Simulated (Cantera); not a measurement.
A closed system holds: 1 mol Si(CH3)4, 0.053 mol C2H4, a varied amount of H2, held at 1.33 mbar.

Equilibrium computed with Cantera from the NASA thermochemical tables; the gas is ideal and each condensed phase is pure. Candidate condensed phases: C, C6H6, C7H8, C8H18, Si, SiC; 87 gas species. Rates play no part.

Question: What condenses at these points (T in K, n(H2) in mol): (2123, 21); (2098, 8.6); (2148, 52); (2123, 94); (2148, 8.6)?

Answer: 
```json
[
 {"T (K)": "2123", "n(H2) in mol": "21", "condensed phases": "C + SiC", "Si condensed (%)": "63.5"},
 {"T (K)": "2098", "n(H2) in mol": "8.6", "condensed phases": "C + SiC", "Si condensed (%)": "86.3"},
 {"T (K)": "2148", "n(H2) in mol": "52", "condensed phases": "C", "Si condensed (%)": "0.0"},
 {"T (K)": "2123", "n(H2) in mol": "94", "condensed phases": "C", "Si condensed (%)": "0.0"},
 {"T (K)": "2148", "n(H2) in mol": "8.6", "condensed phases": "C + SiC", "Si condensed (%)": "71.5"}
]
```
